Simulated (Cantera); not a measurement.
Standard-state values (1 bar) from the NASA 1993 polynomials, evaluated with Cantera. Values are per mole of reaction as written; species without (g) are pure solids or liquids, kept so even where they would boil at 1 bar. TiC: taken at fixed stoichiometry.

4 TiCl4(g) + C = CCl4(g) + 4 TiCl3(g)

```json
[
 {"T (K)": "625", "ΔH° (kJ)": "797.7", "ΔS° (J/K)": "147.1", "ΔG° (kJ)": "705.7", "log10 K": "-58.98"},
 {"T (K)": "675", "ΔH° (kJ)": "797.6", "ΔS° (J/K)": "147.0", "ΔG° (kJ)": "698.4", "log10 K": "-54.04"},
 {"T (K)": "725", "ΔH° (kJ)": "797.6", "ΔS° (J/K)": "146.9", "ΔG° (kJ)": "691.0", "log10 K": "-49.79"},
 {"T (K)": "775", "ΔH° (kJ)": "797.5", "ΔS° (J/K)": "146.9", "ΔG° (kJ)": "683.7", "log10 K": "-46.08"},
 {"T (K)": "825", "ΔH° (kJ)": "797.4", "ΔS° (J/K)": "146.8", "ΔG° (kJ)": "676.3", "log10 K": "-42.82"},
 {"T (K)": "875", "ΔH° (kJ)": "797.3", "ΔS° (J/K)": "146.6", "ΔG° (kJ)": "669.0", "log10 K": "-39.94"},
 {"T (K)": "925", "ΔH° (kJ)": "…", "ΔS° (J/K)": "…", "ΔG° (kJ)": "…", "log10 K": "…"},
 {"T (K)": "975", "ΔH° (kJ)": "797.1", "ΔS° (J/K)": "146.4", "ΔG° (kJ)": "654.4", "log10 K": "-35.06"},
 {"T (K)": "1025", "ΔH° (kJ)": "796.9", "ΔS° (J/K)": "146.2", "ΔG° (kJ)": "647.0", "log10 K": "-32.97"},
 {"T (K)": "1075", "ΔH° (kJ)": "796.8", "ΔS° (J/K)": "146.1", "ΔG° (kJ)": "639.7", "log10 K": "-31.08"},
 {"T (K)": "1125", "ΔH° (kJ)": "…", "ΔS° (J/K)": "…", "ΔG° (kJ)": "…", "log10 K": "…"}
]
```

Q: Fill in the missing entries.

A: 
- 925, ΔH° (kJ): 797.2
- 925, ΔS° (J/K): 146.5
- 925, ΔG° (kJ): 661.7
- 925, log10 K: -37.36
- 1125, ΔH° (kJ): 796.6
- 1125, ΔS° (J/K): 145.9
- 1125, ΔG° (kJ): 632.4
- 1125, log10 K: -29.36
